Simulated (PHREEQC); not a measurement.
Make-up at 45 °C: 1.3 mmol/kgw NaHF2, 49 mmol/kgw Na2SO4, 0.42 mmol/kgw Li2CO3 and 0.042 mmol/kgw H4SiO4. Closed to the air; pH follows from the charge balance.

The numbers come from PHREEQC with the ion-association model, wateq4f.dat.

Question: Give the saturation index SI = log(IAP/K) of Chalcedony (SiO2), Mirabilite (Na2SO4:10H2O), before anything precipitates. Which could form?

Answer: Chalcedony -1.03; Mirabilite -3.95. All of them are undersaturated. (pH 4.22.)

At this temperature some constants are extrapolated from 25 °C, and those without enthalpy data are left unchanged. SiF6-2 is the database's only silicon fluoride.

A positive SI says that a solid can form, not how fast.
